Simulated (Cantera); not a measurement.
Source: NASA polynomial tables (part measured, part estimated), evaluated in Cantera. Values are per mole of reaction as written; species without (g) are pure solids or liquids, kept so even where they would boil at 1 bar.

Problem. Between 1275 and 1575 K, where is each reaction favourable under standard conditions?
- K₂SO₄ + 4 KOH(g) + 2 H₂S(g) → 4 H₂O₂(g) + 3 K₂S
- 3 KOH → 3 H(g) + 3 K(g) + O₃(g)

Solution. 
- K₂SO₄ + 4 KOH(g) + 2 H₂S(g) → 4 H₂O₂(g) + 3 K₂S: ΔG° is 1044 kJ at 1275 K and 1098 kJ at 1575 K; it stays positive (K < 1). ΔH° is 812 kJ and ΔS° -181 J/K at 1575 K.
- 3 KOH → 3 H(g) + 3 K(g) + O₃(g): ΔG° is 1381 kJ at 1275 K and 1184 kJ at 1575 K; it stays positive (K < 1). ΔH° is 2210 kJ and ΔS° 651 J/K at 1575 K.
